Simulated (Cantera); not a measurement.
Feed: 1 mol Si, 4.6 mol HBr, 0.39 mol H₂, equilibrated at 1275 K and 0.00133 bar.

Method: chemical equilibrium by Gibbs-energy minimisation in Cantera with the NASA 1993 tables (ideal gas, pure condensed phases). Candidate condensed phases: Br₂, Si; 19 gas species. The tables' values for SiBr₃ are old estimates; treat these amounts as uncertain. Kinetics and transport are ignored.

Base state: HBr 0.455, H₂ 0.332, SiBr₂ 0.161, SiBr₄ 0.0353, SiBr₃ 0.0110, Br 0.00435, SiHBr₃ 0.000633, H 1.16e-5 (mole fractions); condensed: gas only.

**Question.** What changes in the equilibrium state with this change: temperature from 1275 K to 1550 K?

**Answer.** 
| species | before | after |
|---|---|---|
| HBr | 0.455 | 0.445 |
| H₂ | 0.332 | 0.301 |
| SiBr₂ | 0.161 | 0.192 |
| Br | 0.00435 | 0.0585 |
| SiBr₄ | 0.0353 | 0.000457 |
| SiBr₃ | 0.0110 | 0.00234 |
| SiBr | 2.13e-6 | 0.000159 |
| H | 1.16e-5 | 0.000474 |
| SiHBr₃ | 0.000633 | 2.40e-5 |
| Br₂ | 4.67e-6 | 3.05e-5 |
The tables' values for SiBr₃, SiBr are old estimates; treat these amounts as uncertain.

**Question.** What changes in the equilibrium state with this change: 0.11 mol H₂O added?

**Answer.** 
| species | before | after |
|---|---|---|
| HBr | 0.455 | 0.469 |
| H₂ | 0.332 | 0.334 |
| SiBr₂ | 0.161 | 0.147 |
| SiBr₃ | 0.0110 | 0.0103 |
| SiBr₄ | 0.0353 | 0.0339 |
| SiO | 0 | 0.00106 |
| SiHBr₃ | 0.000633 | 0.000593 |
| Br | 0.00435 | 0.00447 |
| H | 1.16e-5 | 1.17e-5 |
| SiO₂(β-quartz), mol | 0 | 0.0524 |
The tables hold silica as quartz up to 1696 K and as liquid above; real silica turns to tridymite and cristobalite and melts near 1996 K. Further candidate phases: H₂O, SiO₂.
